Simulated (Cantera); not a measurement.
# Thermodynamics of carbon deposition, reforming and gasification, feed CH₃OH + NH₃

A closed system holds: 1 mol CH₃OH, 0.015 mol NH₃, at 750 Torr.

Equilibrium computed with Cantera from the NASA thermochemical tables; the gas is ideal and each condensed phase is pure. Candidate condensed phases: C, C₆H₆, C₇H₈, C₈H₁₈, H₂O; 136 gas species. The numbers say what is thermodynamically allowed, not how fast it happens.

| T (K) | x H₂ | x H₂O | x CO | x CH₄ | x CO₂ | x H | n C(graphite) |
|---|---|---|---|---|---|---|---|
| 700 | 0.190 | 0.397 | 0.00488 | 0.307 | 0.0961 | <1e-12 | 0.313 |
| 900 | 0.545 | 0.159 | 0.120 | 0.0927 | 0.0804 | 8.63e-11 | 0.333 |
| 1100 | 0.647 | 0.0179 | 0.309 | 0.0150 | 0.00842 | 2.08e-8 | 0.0328 |
| 1300 | 0.663 | 0.00232 | 0.328 | 0.00296 | 0.000651 | 9.01e-7 | 0 |
| 1500 | 0.666 | 0.000615 | 0.330 | 0.000700 | 0.000118 | 1.44e-5 | 0 |
| 1700 | 0.667 | 0.000252 | 0.330 | 0.000205 | 3.64e-5 | 0.000120 | 0 |
| 1900 | 0.667 | 0.000166 | 0.330 | 5.90e-5 | 1.95e-5 | 0.000648 | 0 |
| 2100 | 0.665 | 0.000145 | 0.329 | 1.78e-5 | 1.45e-5 | 0.00254 | 0 |
| 2300 | 0.661 | 0.000138 | 0.329 | 6.16e-6 | 1.22e-5 | 0.00787 | 0 |
| 2500 | 0.650 | 0.000134 | 0.327 | 2.45e-6 | 1.08e-5 | 0.0203 | 0 |
x: gas mole fraction; n: condensed amount in mol.

From 700 K to 1100 K the condensed part is C(graphite). From 1300 K to 2500 K nothing is condensed. The main C-bearing gas is CH₄ at 700 K and CO at 2500 K.
